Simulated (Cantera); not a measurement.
Cantera run, input and output.

```python
import numpy as np
import cantera as ct

gas = ct.Solution("gri30.yaml")
gas.TPX = 1523, 1000000, {'CH2O': 0.009, 'O2': 0.054, 'N2': 1}
inlet = ct.Reservoir(gas, clone=True)

reactor = ct.IdealGasConstPressureReactor(gas, energy="off", clone=False)
exhaust = ct.Reservoir(gas, clone=True)
tau = [2.1, 0.87, 0.36, 0.15, 0.063, 0.026, 0.011, 0.0046, 0.0019, 0.0008, 0.00033][0]
for a, b in ((inlet, reactor), (reactor, exhaust)):
    ct.MassFlowController(a, b, mdot=lambda t: reactor.mass / tau)
net = ct.ReactorNet([reactor])
show = ['CH2O', 'O2', 'H2O2', 'HO2', 'NO', 'CO', 'CH2CO']

rows = []
print(f"{'tau/s':>10s}{'T/K':>9s}" + "".join(f"{s:>11s}" for s in show))
for tau in [2.1, 0.87, 0.36, 0.15, 0.063, 0.026, 0.011, 0.0046, 0.0019, 0.0008, 0.00033]:
    net.initial_time = 0.0
    net.advance(30 * tau)
    before = gas.X
    net.advance(40 * tau)
    drift = np.max(np.abs(gas.X - before) / (gas.X + 1e-9))
    rows.append([gas.T, *gas[show].X, drift])
    print(f"{tau:10.3e}{gas.T:9.1f}" + "".join(f"{x:11.3e}" for x in gas[show].X))
```

Output:

```
     tau/s      T/K       CH2O         O2       H2O2        HO2         NO         CO      CH2CO
 2.100e+00   1523.0  1.350e-07  4.233e-02  2.985e-09  1.176e-07  1.824e-06  8.791e-06  1.684e-21
 8.700e-01   1523.0  2.692e-07  4.233e-02  4.343e-09  2.052e-07  1.565e-06  1.747e-05  1.077e-20
 3.600e-01   1523.0  5.286e-07  4.234e-02  6.513e-09  3.761e-07  1.473e-06  3.431e-05  6.948e-20
 1.500e-01   1523.0  1.024e-06  4.236e-02  9.872e-09  7.006e-07  1.463e-06  6.676e-05  4.556e-19
 6.300e-02   1523.0  1.965e-06  4.238e-02  1.507e-08  1.304e-06  1.484e-06  1.290e-04  3.087e-18
 2.600e-02   1523.0  3.807e-06  4.244e-02  2.371e-08  2.446e-06  1.474e-06  2.521e-04  2.310e-17
 1.100e-02   1523.0  7.208e-06  4.255e-02  3.840e-08  4.437e-06  1.359e-06  4.802e-04  1.718e-16
 4.600e-03   1523.0  1.370e-05  4.275e-02  6.703e-08  7.915e-06  1.086e-06  9.056e-04  1.337e-15
 1.900e-03   1523.0  2.637e-05  4.311e-02  1.287e-07  1.384e-05  7.045e-07  1.659e-03  1.046e-14
 8.000e-04   1523.0  5.188e-05  4.369e-02  2.720e-07  2.365e-05  3.550e-07  2.833e-03  7.523e-14
 3.300e-04   1523.0  1.165e-04  4.456e-02  7.263e-07  4.263e-05  1.197e-07  4.495e-03  5.757e-13
```

Detailed kinetics in Cantera: GRI-Mech 3.0 (53 species, 325 reactions).
